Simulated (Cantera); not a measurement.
Cantera run:

```python
import numpy as np
import cantera as ct

gas_names = [...]  # 93 gases of nasa_gas.yaml made of C, H, N, Ti
cond_names = """
    C(gr) C6H6(L) C7H8(L) C8H18(L),n-octa Ti(a) Ti(b) Ti(L) TiC(s) TiC(L) TiN(s) TiN(L)
""".split()


# ... load() reads the species with a 1 bar reference pressure and builds the phases ...
atoms = {
    'Ti(NMe2)4': {'Ti': 1, 'C': 8, 'H': 24, 'N': 4},
    'CH4': {'C': 1, 'H': 4},
}
top_T = {'C(gr)': 4500}  # K; cautious upper limits of use, not melting points


# ... equilibrate(T, P, feed) seeds the gas with the atoms and calls Mixture.equilibrate('TP', solver="vcs", rtol=1e-11, max_steps=5000) ...
results = []
T = 1250  # K
P = 70  # Pa
for m in [0.11, 0.3, 0.49, 0.68, 0.87, 1.1, 1.3, 1.4]:
    feed = {'Ti(NMe2)4': 1, 'CH4': m}  # mol
    mix = equilibrate(T, P, feed)
    results.append((T, P, feed, dict(zip(mix.species_names, mix.species_moles))))

top = {s: max(r[3][s] / sum(r[3][g] for g in gas_names) for r in results) for s in gas_names}
cols = sorted((s for s in top if top[s] > 1e-05), key=lambda s: -top[s])[:7]
seen = [c for c in cond_names if any(r[3].get(c, 0) > 1e-12 for r in results)]
print("log10 of partial pressures in bar; condensed amounts in mol")
print(f"{'n(CH4)':>10s}" + "".join(f"{s[:9]:>10s}" for s in cols + seen))
for T, P, feed, n in results:
    ng = sum(n[g] for g in gas_names)
    print(f"{feed['CH4']:10.4g}" + "".join(f"{np.log10(max(n[s] / ng * P / 1e5, 1e-99)):10.3f}" for s in cols)
          + "".join(f"{n.get(c, 0):10.4g}" for c in seen))
```

Result:

```
log10 of partial pressures in bar; condensed amounts in mol
    n(CH4)        H2        N2       HCN         H     C(gr)    TiC(s)    TiN(s)
      0.11    -3.205    -4.116    -7.558    -7.918     8.109         0         1
       0.3    -3.204    -4.128    -7.563    -7.918     8.299         0         1
      0.49    -3.202    -4.140    -7.568    -7.917     8.489         0         1
      0.68    -3.201    -4.151    -7.573    -7.916     8.679         0         1
      0.87    -3.200    -4.162    -7.578    -7.916     8.869         0         1
       1.1    -3.199    -4.168    -7.581    -7.915      9.05   0.04929    0.9507
       1.3    -3.199    -4.168    -7.581    -7.915     9.164    0.1352    0.8648
       1.4    -3.199    -4.168    -7.581    -7.915     9.221    0.1781    0.8219
```

Method: chemical equilibrium by Gibbs-energy minimisation in Cantera with the NASA 1993 tables (ideal gas, pure condensed phases). The feed counts by its element totals alone. Mutual solubility and eutectic melting of coexisting phases are not modelled. TiN, TiC: taken at fixed stoichiometry. Condensed phases not in the tables: solid solutions among these carbides, nitrides and lower oxides.
